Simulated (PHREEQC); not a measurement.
0.042 mol of Pyrite (FeS2) reacts with 1 kg of water at 25 °C by the database's rate law, with log area 0.2 (m² per mol), exponents 0.67, 0.5 (O2) and -0.11 (H+). O2 is buffered at 0.21 atm. CO2 from the air is kept out. Only these solids could form: Fe(OH)3(a).

Computed with PHREEQC (ion-association model, phreeqc.dat).

Question: Predict pH at time (s) = 12600, 20000, 126000, 317000, 796000.

Answer: 
| time (s) | pH |
|---|---|
| 12600 | 5.84 |
| 20000 | 5.66 |
| 126000 | 4.94 |
| 317000 | 4.58 |
| 796000 | 4.24 |

Complexes and solids missing from the database can't appear.
